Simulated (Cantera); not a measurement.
Cantera with NASA thermochemical tables; ideal gases at 1 bar, condensed phases pure. Values are per mole of reaction as written; species without (g) are pure solids or liquids, kept so even where they would boil at 1 bar.

4 Li + H2O2(g) = 2 H(g) + 2 Li2O, with ΔH° = -625.1 kJ and ΔS° = -45.6 J/K at 300 K.

Question: How far is the shortcut ΔG° ≈ ΔH°(300 K) − T·ΔS°(300 K) from the full temperature-dependent value at 448, 648, 848, 1048, 1248, 1448, 1648, 1848 K?

Answer: 
```csv
T (K),shortcut (kJ),full (kJ),difference (kJ),difference in log10 K,condensed phases
448,-604.6,-605.0,0.3,-0.04,"Li(s), Li2O(s)"
648,-595.5,-592.1,-3.4,0.28,"Li(l), Li2O(s)"
848,-586.4,-580.2,-6.1,0.38,"Li(l), Li2O(s)"
1048,-577.2,-569.0,-8.3,0.41,"Li(l), Li2O(s)"
1248,-568.1,-560.0,-8.1,0.34,"Li(l), Li2O(s)"
1448,-559.0,-552.4,-6.6,0.24,"Li(l), Li2O(s)"
1648,-549.9,-546.1,-3.8,0.12,"Li(l), Li2O(s)"
1848,-540.7,-541.3,0.6,-0.02,"Li(l), Li2O(l)"
```
The shortcut ignores heat capacities and the phase changes listed.
